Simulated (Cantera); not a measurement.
A freely propagating, adiabatic, planar premixed flame of CH4 : H2 : O2 : N2 : H2O = 1 : 0.23 : 3.16 : 12 : 2.9 (molar parts), equivalence ratio 0.67, unburnt at 573 K and 0.490 bar; mixture-averaged transport, grid criteria slope 0.08 and curve 0.16, no radiation.

Detailed kinetics in Cantera: GRI-Mech 3.0 (53 species, 325 reactions). Burning velocities carry a grid error of a few per cent, more on coarse grids.

**Question.** What does this change do: H2 0.23 to 0.29 parts?

**Answer.** 
```
quantity                     before      after
------------------------  ---------  ---------
laminar burning velocity  52.5 cm/s  55.9 cm/s
thermal thickness           1.21 mm    1.16 mm
peak x(H2O2)                2.09e-5    2.08e-5
peak x(O)                   0.00185    0.00197
peak x(CH2O)               0.000635   0.000628
```

**Question.** What does this change do: H2 0.23 to 0.3 parts?

**Answer.** 
| quantity | before | after |
|---|---|---|
| laminar burning velocity | 52.5 cm/s | 56.4 cm/s |
| thermal thickness | 1.21 mm | 1.16 mm |
| peak x(H2O2) | 2.09e-5 | 2.08e-5 |
| peak x(O) | 0.00185 | 0.00199 |
| peak x(CH2O) | 0.000635 | 0.000627 |

**Question.** What does this change do: inlet temperature 573 to 650 K?

**Answer.** 
```json
[
 {"quantity": "laminar burning velocity", "before": "52.5 cm/s", "after": "77.0 cm/s"},
 {"quantity": "thermal thickness", "before": "1.21 mm", "after": "1.05 mm"},
 {"quantity": "peak x(H2O2)", "before": "2.09e-5", "after": "1.71e-5"},
 {"quantity": "peak x(O)", "before": "0.00185", "after": "0.00236"},
 {"quantity": "peak x(CH2O)", "before": "0.000635", "after": "0.000664"}
]
```
